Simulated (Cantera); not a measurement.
An adiabatic, constant-pressure homogeneous reactor starts with CH4 : O2 : N2 = 1 : 1.33 : 5.47 (molar parts), equivalence ratio 1.5, at 1648 K and 19500 Torr. Integrator tolerance rtol = 1e-08.

Detailed kinetics in Cantera: GRI-Mech 3.0 (53 species, 325 reactions). The pressure lies above the range GRI-Mech 3.0 was tuned for (to about 10 atm).

**Question.** What does this change do: 0.017 parts H2 added?

**Answer.** 
```csv
quantity,before,after
time of steepest temperature rise,29.2 µs,27.6 µs
temperature at 7.00 s,2900 K,2899 K
equilibrium temperature,2900 K,2899 K
x(CH4) at 7.00 s,9.90e-11 (gas-phase equilibrium 1.12e-10),1.06e-10 (gas-phase equilibrium 1.19e-10)
x(O2) at 7.00 s,0.000208 (gas-phase equilibrium 0.000208),0.000198 (gas-phase equilibrium 0.000198)
x(CO2) at 7.00 s,0.0285 (gas-phase equilibrium 0.0285),0.0281 (gas-phase equilibrium 0.0281)
x(H2O2) at 7.00 s,1.75e-7 (gas-phase equilibrium 1.75e-7),1.70e-7 (gas-phase equilibrium 1.70e-7)
x(CH2O) at 7.00 s,6.47e-8 (gas-phase equilibrium 6.47e-8),6.61e-8 (gas-phase equilibrium 6.61e-8)
x(HCO) at 7.00 s,1.18e-6 (gas-phase equilibrium 1.18e-6),1.19e-6 (gas-phase equilibrium 1.19e-6)
```

**Question.** What does this change do: initial temperature 1648 to 1773 K?

**Answer.** 
```
quantity                                                              before                                      after
---------------------------------  -----------------------------------------  -----------------------------------------
time of steepest temperature rise                                    29.2 µs                                    11.2 µs
temperature at 7.00 s                                                 2900 K                                     2989 K
equilibrium temperature                                               2900 K                                     2989 K
x(CH4) at 7.00 s                   9.90e-11 (gas-phase equilibrium 1.12e-10)  7.83e-11 (gas-phase equilibrium 8.90e-11)
x(O2) at 7.00 s                    0.000208 (gas-phase equilibrium 0.000208)  0.000376 (gas-phase equilibrium 0.000376)
x(CO2) at 7.00 s                       0.0285 (gas-phase equilibrium 0.0285)      0.0276 (gas-phase equilibrium 0.0276)
x(H2O2) at 7.00 s                    1.75e-7 (gas-phase equilibrium 1.75e-7)    2.66e-7 (gas-phase equilibrium 2.66e-7)
x(CH2O) at 7.00 s                    6.47e-8 (gas-phase equilibrium 6.47e-8)    6.53e-8 (gas-phase equilibrium 6.53e-8)
x(HCO) at 7.00 s                     1.18e-6 (gas-phase equilibrium 1.18e-6)    1.43e-6 (gas-phase equilibrium 1.43e-6)
```

**Question.** What does this change do: constant volume in place of constant pressure?

**Answer.** 
```
quantity                                                              before                                      after
---------------------------------  -----------------------------------------  -----------------------------------------
time of steepest temperature rise                                    29.2 µs                                    26.2 µs
temperature at 7.00 s                                                 2900 K                                     3174 K
equilibrium temperature                                               2900 K                                     3174 K
x(CH4) at 7.00 s                   9.90e-11 (gas-phase equilibrium 1.12e-10)  2.27e-10 (gas-phase equilibrium 2.57e-10)
x(O2) at 7.00 s                    0.000208 (gas-phase equilibrium 0.000208)  0.000558 (gas-phase equilibrium 0.000558)
x(CO2) at 7.00 s                       0.0285 (gas-phase equilibrium 0.0285)      0.0261 (gas-phase equilibrium 0.0261)
x(H2O2) at 7.00 s                    1.75e-7 (gas-phase equilibrium 1.75e-7)    6.04e-7 (gas-phase equilibrium 6.04e-7)
x(CH2O) at 7.00 s                    6.47e-8 (gas-phase equilibrium 6.47e-8)    1.41e-7 (gas-phase equilibrium 1.41e-7)
x(HCO) at 7.00 s                     1.18e-6 (gas-phase equilibrium 1.18e-6)    3.01e-6 (gas-phase equilibrium 3.01e-6)
```
Above 3000 K some thermodynamic fits are extrapolated.
